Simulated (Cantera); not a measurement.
A Cantera script and its output.

```python
import numpy as np
import cantera as ct

gas = ct.Solution("gri30.yaml")
gas.TPX = 748, 500000, {'C2H4': 1, 'O2': 3.9, 'N2': 61.9}
inlet = ct.Reservoir(gas, clone=True)
gas.equilibrate("HP")  # start burning
reactor = ct.IdealGasConstPressureReactor(gas, energy="on", clone=False)
exhaust = ct.Reservoir(gas, clone=True)
tau = [0.026, 0.013, 0.0063, 0.0031, 0.0015, 0.00076, 0.00037, 0.00018, 9.1e-05, 4.5e-05, 2.2e-05, 1.1e-05][0]
for a, b in ((inlet, reactor), (reactor, exhaust)):
    ct.MassFlowController(a, b, mdot=lambda t: reactor.mass / tau)
net = ct.ReactorNet([reactor])
show = ['C2H4', 'O2', 'CH2CO', 'NO', 'H2O2', 'HCN', 'CO']

rows = []
print(f"{'tau/s':>10s}{'T/K':>9s}" + "".join(f"{s:>11s}" for s in show))
for tau in [0.026, 0.013, 0.0063, 0.0031, 0.0015, 0.00076, 0.00037, 0.00018, 9.1e-05, 4.5e-05, 2.2e-05, 1.1e-05]:
    net.initial_time = 0.0
    net.advance(30 * tau)
    before = gas.X
    net.advance(40 * tau)
    drift = np.max(np.abs(gas.X - before) / (gas.X + 1e-9))
    rows.append([gas.T, *gas[show].X, drift])
    print(f"{tau:10.3e}{gas.T:9.1f}" + "".join(f"{x:11.3e}" for x in gas[show].X))
```

Result:

```
     tau/s      T/K       C2H4         O2      CH2CO         NO       H2O2        HCN         CO
 2.600e-02   1318.9  4.612e-05  1.436e-02  2.123e-05  5.126e-07  3.046e-07  6.131e-09  1.384e-03
 1.300e-02   1308.7  7.484e-05  1.501e-02  3.413e-05  3.607e-07  5.168e-07  7.252e-09  2.389e-03
 6.300e-03   1282.2  1.599e-04  1.671e-02  6.742e-05  1.713e-07  1.257e-06  8.458e-09  4.939e-03
 3.100e-03    748.0  1.497e-02  5.838e-02  2.703e-17  4.289e-25  2.120e-17  1.912e-22  4.767e-16
 1.500e-03    748.0  1.497e-02  5.838e-02  2.144e-20  3.402e-28  1.680e-20  1.516e-25  3.797e-19
 7.600e-04    748.0  1.497e-02  5.838e-02  1.264e-22  1.986e-30  9.800e-23  8.845e-28  2.737e-21
 3.700e-04    748.0  1.497e-02  5.838e-02  1.047e-24  7.106e-33  3.506e-25  3.165e-30  2.414e-22
 1.800e-04    748.0  1.497e-02  5.838e-02  2.886e-25  1.950e-34  9.623e-27  8.686e-32  1.084e-22
 9.100e-05    748.0  1.497e-02  5.838e-02  1.298e-25  8.841e-36  4.362e-28  3.938e-33  5.122e-23
 4.500e-05    748.0  1.497e-02  5.838e-02  5.612e-26  5.021e-37  2.479e-29  2.237e-34  2.274e-23
 2.200e-05    748.0  1.497e-02  5.838e-02  2.201e-26  3.226e-38  1.566e-30  1.413e-35  9.324e-24
 1.100e-05    748.0  1.497e-02  5.838e-02  7.915e-27  3.237e-39  9.890e-32  8.928e-37  3.634e-24
```

Detailed kinetics in Cantera: GRI-Mech 3.0 (53 species, 325 reactions). GRI-Mech 3.0 was tuned for natural gas; its chemistry of ethylene as a main component is partial and can be far from experiment.
